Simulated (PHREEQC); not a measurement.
PHREEQC input (Pitzer model, pitzer.dat):

```
SOLUTION 1
  temp 25
  units mol/kgw
  pH 7 charge
  Cl 1.6
  Li 1.2
  Ca 0.2
END
```

Output:

```
Initial solution 1.

-----------------------------Solution composition------------------------------

	Elements           Molality       Moles

	Ca                2.000e-01   2.000e-01
	Cl                1.600e+00   1.600e+00
	Li                1.200e+00   1.200e+00

----------------------------Description of solution----------------------------

                                       pH  =   6.625      Charge balance
                                       pe  =   4.000
    Specific Conductance (µS/cm,  25°C)  = 99304
                        Density (g/cm³)  =   1.04167
                               Volume (L)  =   1.03014
                        Activity of water  =   0.944
                 Ionic strength (mol/kgw)  =   1.800e+00
                       Mass of water (kg)  =   1.000e+00
                 Total alkalinity (eq/kg)  =  -2.850e-17
                       Temperature (°C)  =  25.00
                  Electrical balance (eq)  =  -2.592e-14
 Percent error, 100*(Cat-|An|)/(Cat+|An|)  =  -0.00
                               Iterations  =   6
                         Gamma iterations  =   4
                      Osmotic coefficient  =   1.06606
                         Density of water  =   0.99704
                                  Total H  = 1.110124e+02
                                  Total O  = 5.550622e+01

----------------------------Distribution of species----------------------------

                                                    MacInnes  MacInnes
                                MacInnes       Log       Log       Log    mole V
   Species          Molality    Activity  Molality  Activity     Gamma  cm³/mol

   H+              1.795e-07   2.373e-07    -6.746    -6.625     0.121      0.00
   OH-             1.795e-07   4.027e-08    -6.746    -7.395    -0.649     -0.91
   H2O             5.551e+01   9.440e-01     1.744    -0.025     0.000     18.07
Ca            2.000e-01
   Ca+2            2.000e-01   7.632e-02    -0.699    -1.117    -0.418    -16.03
Cl            1.600e+00
   Cl-             1.600e+00   9.230e-01     0.204    -0.035    -0.239     19.23
Li            1.200e+00
   Li+             1.200e+00   1.426e+00     0.079     0.154     0.075     -0.33

------------------------------Saturation indices-------------------------------

  Phase               SI** log IAP   log K(298 K,   1 atm)

  H2O(g)           -1.53     -0.03    1.50  H2O
  Portlandite     -10.72    -15.91   -5.19  Ca(OH)2

**For a gas, SI = log10(fugacity). Fugacity = pressure * phi / 1 atm.
  For ideal gases, phi = 1.
```

No solid was allowed to form. Species that the database lacks are ignored. Rows of some solids may be left out of the saturation table. The pe isn't typed and stays at its default of 4, so the indices of metals, sulfur and redox gases mean little.
